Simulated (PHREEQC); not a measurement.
NaOH is added in steps, without added water, to 1 kg of water holding 0.13 mol HCl, 0.0012 mol FeCl3 and 0.0066 mol MgCl2, at 20 °C. Oxygen alone is held at its pressure in air (log pO2 = -0.68). No CO2 enters from the air. Only these solids could form: Brucite, Goethite, Halite.

Base run: PHREEQC, ion-association model, wateq4f.dat. Each further column changes one thing. The table gives pH.

```
NaOH added (mol)   base  metal-ligand complexes left out  Debye-Hückel limiting law  Davies equation for every ion  all activity coefficients set to 1
----------------  -----  -------------------------------  -------------------------  -----------------------------  ----------------------------------
0                  0.98                             0.98                       1.09                           1.01                                0.89
0.02               1.05                             1.05                       1.16                           1.08                                0.96
0.03               1.09                             1.08                       1.20                           1.12                                1.00
0.05               1.18                             1.18                       1.30                           1.21                                1.09
0.06               1.23                             1.23                       1.35                           1.26                                1.14
0.08               1.37                             1.37                       1.48                           1.40                                1.28
0.1                1.57                             1.57                       1.68                           1.60                                1.48
0.11               1.72                             1.72                       1.83                           1.75                                1.63
0.13               2.54                             2.54                       2.64                           2.56                                2.44
0.14              10.04                            10.04                      10.21                          10.06                                9.83
0.16              12.15                            12.15                      12.09                          12.17                               12.29
```
